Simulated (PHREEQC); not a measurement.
A made-up water analysis in mg/L, 6.3 °C, pH 6.09, pe 10.5: Na 0.0122; K 0.00333; Ca 0.0358; Mg 0.0118; Cl 0.0467; S(6) as SO4 0.036; Alkalinity as HCO3 0.0749; Sr 2.99e-05; Pb 0.00152; O(0) (dissolved oxygen) 0.00252.

Valence states are taken as typed.

The numbers come from PHREEQC with the ion-association model, phreeqc.dat.

Question: Give the saturation index SI = log(IAP/K) of Pb(OH)2 (Pb(OH)2), Cerussite (PbCO3), before anything precipitates. Which could form?

Answer: Pb(OH)2 -4.81; Cerussite -4.92. All of them are undersaturated. (pH 6.09.)

At this temperature some constants are extrapolated from 25 °C, and those without enthalpy data are left unchanged.
